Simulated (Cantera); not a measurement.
An isothermal, constant-pressure homogeneous reactor starts with 1.06 % C2H4, 2.13 % O2, 96.7 % N2, 0.106 % H2, equivalence ratio 1.5, at 1275 K and 2.50 bar.

Model: GRI-Mech 3.0 (53 species, 325 reactions), integrated in Cantera. GRI-Mech 3.0 was tuned for natural gas; its chemistry of ethylene as a main component is partial and can be far from experiment. The temperature is held fixed by assumption; the heat of reaction is taken as removed at once.

**Question.** Predict: x(C2H4) at 3.00 s; x(O2) at 3.00 s; x(C2H6) at 3.00 s; x(CO2) at 3.00 s.

**Answer.** 
```
Quantity                                            Result
-----------------  ---------------------------------------
x(C2H4) at 3.00 s   2.95e-6 (gas-phase equilibrium <1e-12)
x(O2) at 3.00 s     2.15e-6 (gas-phase equilibrium <1e-12)
x(C2H6) at 3.00 s   1.51e-8 (gas-phase equilibrium <1e-12)
x(CO2) at 3.00 s   0.00580 (gas-phase equilibrium 0.00891)
```
